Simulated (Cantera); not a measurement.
A perfectly stirred reactor is fed with C₂H₆ : O₂ : N₂ = 0.011 : 0.0064 : 1 (molar parts), equivalence ratio 6.0, at 1000000 Pa; it is held at 925 K, and followed from long to short residence time.

Detailed kinetics in Cantera: GRI-Mech 3.0 (53 species, 325 reactions). GRI-Mech 3.0 stops at C3 and has no aromatics, soot or wall deposition, so with more carbon than oxygen in the feed, carbon stays in small species such as C2H2 where larger ones or solid carbon would form.

Question: What does this change do: 0.0012 parts CH4 added?

Answer: 
| quantity | before | after |
|---|---|---|
| x(C₂H₆) at τ = 1.40 s | 0.00366 | 0.00377 |
| x(O₂) at τ = 1.40 s | 0.000146 | 0.000149 |
| x(CH₃) at τ = 1.40 s | 1.21e-7 | 1.30e-7 |
| x(CH₂O) at τ = 1.40 s | 0.000148 | 0.000157 |
| x(CO) at τ = 1.40 s | 0.00325 | 0.00326 |
| x(C₂H₆) at τ = 99.0 ms | 0.0108 | 0.00529 |
| x(O₂) at τ = 99.0 ms | 0.00629 | 0.00157 |
| x(CH₃) at τ = 99.0 ms | 1.67e-10 | 9.53e-8 |
| x(CH₂O) at τ = 99.0 ms | 6.01e-9 | 0.000169 |
| x(CO) at τ = 99.0 ms | 5.54e-11 | 0.00163 |

Question: What does this change do: C2H6 0.011 to 0.047 parts?

Answer: 
```json
[
 {"quantity": "x(C₂H₆) at τ = 1.40 s", "before": "0.00366", "after": "0.0275"},
 {"quantity": "x(O₂) at τ = 1.40 s", "before": "0.000146", "after": "9.13e-5"},
 {"quantity": "x(CH₃) at τ = 1.40 s", "before": "1.21e-7", "after": "9.07e-8"},
 {"quantity": "x(CH₂O) at τ = 1.40 s", "before": "0.000148", "after": "0.000197"},
 {"quantity": "x(CO) at τ = 1.40 s", "before": "0.00325", "after": "0.00225"},
 {"quantity": "x(C₂H₆) at τ = 99.0 ms", "before": "0.0108", "after": "0.0446"},
 {"quantity": "x(O₂) at τ = 99.0 ms", "before": "0.00629", "after": "0.00607"},
 {"quantity": "x(CH₃) at τ = 99.0 ms", "before": "1.67e-10", "after": "1.72e-10"},
 {"quantity": "x(CH₂O) at τ = 99.0 ms", "before": "6.01e-9", "after": "1.87e-8"},
 {"quantity": "x(CO) at τ = 99.0 ms", "before": "5.54e-11", "after": "4.37e-10"}
]
```

Question: What does this change do: temperature 925 to 900 K?

Answer: 
```json
[
 {"quantity": "x(C₂H₆) at τ = 1.40 s", "before": "0.00366", "after": "0.0108"},
 {"quantity": "x(O₂) at τ = 1.40 s", "before": "0.000146", "after": "0.00628"},
 {"quantity": "x(CH₃) at τ = 1.40 s", "before": "1.21e-7", "after": "4.56e-11"},
 {"quantity": "x(CH₂O) at τ = 1.40 s", "before": "0.000148", "after": "5.14e-8"},
 {"quantity": "x(CO) at τ = 1.40 s", "before": "0.00325", "after": "1.28e-8"},
 {"quantity": "x(C₂H₆) at τ = 99.0 ms", "before": "0.0108", "after": "0.0108"},
 {"quantity": "x(O₂) at τ = 99.0 ms", "before": "0.00629", "after": "0.00629"},
 {"quantity": "x(CH₃) at τ = 99.0 ms", "before": "1.67e-10", "after": "5.62e-11"},
 {"quantity": "x(CH₂O) at τ = 99.0 ms", "before": "6.01e-9", "after": "6.71e-10"},
 {"quantity": "x(CO) at τ = 99.0 ms", "before": "5.54e-11", "after": "2.06e-12"}
]
```
